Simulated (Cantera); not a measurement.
# Gas-phase reforming

An isothermal, constant-pressure homogeneous reactor starts with 15.6 % CH4, 75.0 % CO2, 7.34 % H2, 2.03 % N2, at 1998 K and 100.0 Torr.

Model: GRI-Mech 3.0 (53 species, 325 reactions), integrated in Cantera.

```csv
t (s),x CH4,x CO2,x H2,x CH2,x CO,x CH3,x H2O2
4.00e-5,0.155,0.749,0.0739,5.94e-7,0.000175,0.00140,<1e-12
0.000100,0.152,0.748,0.0748,3.03e-6,0.000876,0.00336,1.01e-12
0.000250,0.140,0.738,0.0808,1.07e-5,0.00554,0.00669,2.50e-12
0.000626,0.0995,0.691,0.110,1.53e-5,0.0300,0.00683,7.53e-12
0.00157,0.0507,0.593,0.125,1.21e-5,0.0948,0.00385,1.88e-11
0.00392,0.0166,0.462,0.0850,9.69e-6,0.205,0.00166,4.89e-11
0.00980,0.00332,0.358,0.0517,8.20e-6,0.309,0.000562,1.17e-10
0.0245,0.00183,0.293,0.0659,4.28e-6,0.387,0.000306,9.99e-11
0.0613,0.000511,0.250,0.0816,8.03e-7,0.439,7.49e-5,7.40e-11
0.153,2.00e-7,0.243,0.0842,6.22e-10,0.447,4.32e-8,1.53e-10
0.383,1.05e-12,0.243,0.0841,<1e-12,0.447,<1e-12,2.70e-10
0.959,1.04e-12,0.243,0.0841,<1e-12,0.447,<1e-12,2.74e-10
2.40,1.04e-12,0.243,0.0841,<1e-12,0.447,<1e-12,2.74e-10
6.00,1.04e-12,0.243,0.0841,<1e-12,0.447,<1e-12,2.74e-10
```
x: mole fraction; the columns are a selection and need not sum to one.

Equilibrium at this temperature and pressure: CH4 1.12e-12, CO2 0.243, H2 0.0841, CH2 <1e-12, CO 0.447, CH3 <1e-12, H2O2 2.74e-10 (gas phase only).
